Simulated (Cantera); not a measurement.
**Gas-phase reforming**

An isothermal, constant-pressure homogeneous reactor starts with CH4 : H2O = 0.15 : 4.5 (molar parts), at 1400 K and 0.160 bar.

Computed with Cantera and GRI-Mech 3.0 (53 species, 325 reactions).

```csv
t (s),x CH4,x H2O,x H,x H2O2,x O2,x CH2O,x H2
9.00e-6,0.0323,0.968,4.13e-9,<1e-12,<1e-12,<1e-12,3.88e-9
5.25e-5,0.0323,0.968,5.30e-9,<1e-12,<1e-12,<1e-12,4.14e-8
0.000306,0.0323,0.968,5.30e-9,<1e-12,<1e-12,3.12e-12,2.67e-7
0.00178,0.0323,0.968,5.36e-9,<1e-12,<1e-12,5.17e-10,1.59e-6
0.0104,0.0322,0.968,6.65e-9,<1e-12,<1e-12,6.78e-8,1.01e-5
0.0606,0.0321,0.968,1.81e-8,<1e-12,1.39e-11,1.83e-6,9.76e-5
0.353,0.0313,0.967,8.58e-8,<1e-12,2.28e-10,4.43e-6,0.00117
2.06,0.0272,0.962,4.71e-7,<1e-12,1.02e-9,3.53e-6,0.00813
12.0,0.0156,0.936,2.09e-6,<1e-12,3.46e-10,1.34e-6,0.0377
70.0,0.00732,0.886,3.38e-6,<1e-12,1.12e-10,2.42e-7,0.0842
```
x: mole fraction; the columns are a selection and need not sum to one.

Equilibrium at this temperature and pressure: CH4 4.80e-12, H2O 0.855, H 4.14e-6, H2O2 <1e-12, O2 7.23e-11, CH2O 5.65e-11, H2 0.114 (gas phase only).
